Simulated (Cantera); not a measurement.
Gas-phase reforming

An isothermal, constant-pressure homogeneous reactor starts with CH4 : CO2 : H2 : N2 = 1 : 0.79 : 0.31 : 0.0033 (molar parts), at 1375 K and 760 Torr.

Detailed kinetics in Cantera: GRI-Mech 3.0 (53 species, 325 reactions).

| t (s) | x CH4 | x CO2 | x H2 | x C2H | x CO | x O | x CH3 |
|---|---|---|---|---|---|---|---|
| 2.00e-6 | 0.475 | 0.376 | 0.147 | <1e-12 | 2.23e-10 | <1e-12 | 6.15e-8 |
| 7.97e-6 | 0.475 | 0.376 | 0.147 | <1e-12 | 1.42e-9 | <1e-12 | 2.52e-7 |
| 3.17e-5 | 0.475 | 0.376 | 0.147 | <1e-12 | 1.33e-8 | <1e-12 | 1.01e-6 |
| 0.000126 | 0.475 | 0.376 | 0.147 | <1e-12 | 1.74e-7 | <1e-12 | 3.98e-6 |
| 0.000503 | 0.475 | 0.376 | 0.147 | <1e-12 | 2.40e-6 | <1e-12 | 1.35e-5 |
| 0.00200 | 0.475 | 0.376 | 0.147 | <1e-12 | 2.10e-5 | <1e-12 | 2.13e-5 |
| 0.00798 | 0.475 | 0.375 | 0.147 | <1e-12 | 0.000111 | <1e-12 | 2.52e-5 |
| 0.0318 | 0.474 | 0.375 | 0.148 | <1e-12 | 0.000560 | <1e-12 | 3.20e-5 |
| 0.127 | 0.470 | 0.372 | 0.149 | 1.19e-12 | 0.00264 | <1e-12 | 3.43e-5 |
| 0.504 | 0.453 | 0.360 | 0.155 | 1.40e-11 | 0.0110 | <1e-12 | 3.34e-5 |
| 2.01 | 0.394 | 0.312 | 0.175 | 7.17e-11 | 0.0443 | <1e-12 | 3.02e-5 |
| 8.00 | 0.246 | 0.176 | 0.208 | 2.49e-10 | 0.147 | <1e-12 | 2.35e-5 |
x: mole fraction; the columns are a selection and need not sum to one.

Equilibrium at this temperature and pressure: CH4 0.0520, CO2 1.04e-5, H2 0.517, C2H 5.37e-12, CO 0.427, O <1e-12, CH3 4.93e-6 (gas phase only).
